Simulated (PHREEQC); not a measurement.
H2SO4 is added in steps, without added water, to 1 kg of water holding 110 mmol/kgw NaH2PO4, 0.92 mmol/kgw HCl and 0.011 mmol/kgw H4SiO4, at 70 °C. Oxygen alone is held at its pressure in air (log pO2 = -0.68). The system is closed to CO2. Only these solids could form: SiO2(a), Halite.

Base run: PHREEQC, ion-association model, phreeqc.dat. Each further column changes one thing. The table gives pH.

| H2SO4 added (mol) | base | 0.064 mol/kgw (NH4)2HPO4 added | diluted 2-fold with water | no solid may form |
|---|---|---|---|---|
| 0 | 4.21 | 6.35 | 4.27 | 4.21 |
| 0.01375 | 2.79 | 6.02 | 2.50 | 2.79 |
| 0.0275 | 2.42 | 5.32 | 2.11 | 2.42 |
| 0.04125 | 2.18 | 3.17 | 1.85 | 2.18 |
| 0.055 | 1.99 | 2.74 | 1.66 | 1.99 |
| 0.06875 | 1.83 | 2.50 | 1.52 | 1.83 |
| 0.0825 | 1.69 | 2.31 | 1.40 | 1.69 |
| 0.09625 | 1.57 | 2.16 | 1.30 | 1.57 |
| 0.11 | 1.47 | 2.03 | 1.22 | 1.47 |

Away from 25 °C the constants follow the database's enthalpies or fits; those with neither stay at their 25 °C values.
